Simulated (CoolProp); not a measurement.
A single-stage vapour-compression cycle with the fluid: evaporating at 235.15 K (dew point), condensing at 273.15 K (bubble point), superheat 8 K, subcooling 0 K, compressor efficiency 0.6, no pressure losses. The same conditions are run with several fluids, on thermodynamics alone (safety and materials aside).

Model: reference Helmholtz-energy equation of state of each fluid (1-butene: Lemmon 2005; fluoroethane (R161): Wu 2012; R407C: Lemmon 2003; R227EA: Lemmon 2016; C3F8 (R218): Lemmon 2006; R143a: Lemmon and Jacobsen 2000), in CoolProp. Blends and air are pseudo-pure fits.

```json
[
 {"fluid": "1-butene", "cooling COP": "3.26", "pressure ratio": "5.31", "discharge temperature (K)": "319.0", "refrigerating effect (kJ/kg)": "351", "volumetric capacity (kJ/m³)": "239"},
 {"fluid": "fluoroethane (R161)", "cooling COP": "3.19", "pressure ratio": "4.40", "discharge temperature (K)": "338.9", "refrigerating effect (kJ/kg)": "357", "volumetric capacity (kJ/m³)": "868"},
 {"fluid": "R407C", "cooling COP": "2.61", "pressure ratio": "6.00", "discharge temperature (K)": "340.1", "refrigerating effect (kJ/kg)": "195", "volumetric capacity (kJ/m³)": "815"},
 {"fluid": "R227EA", "cooling COP": "3.08", "pressure ratio": "5.46", "discharge temperature (K)": "291.9", "refrigerating effect (kJ/kg)": "105", "volumetric capacity (kJ/m³)": "324"},
 {"fluid": "C3F8 (R218)", "cooling COP": "2.87", "pressure ratio": "4.32", "discharge temperature (K)": "282.7", "refrigerating effect (kJ/kg)": "72.6", "volumetric capacity (kJ/m³)": "677"},
 {"fluid": "R143a", "cooling COP": "3.10", "pressure ratio": "4.02", "discharge temperature (K)": "311.8", "refrigerating effect (kJ/kg)": "173", "volumetric capacity (kJ/m³)": "1170"}
]
```
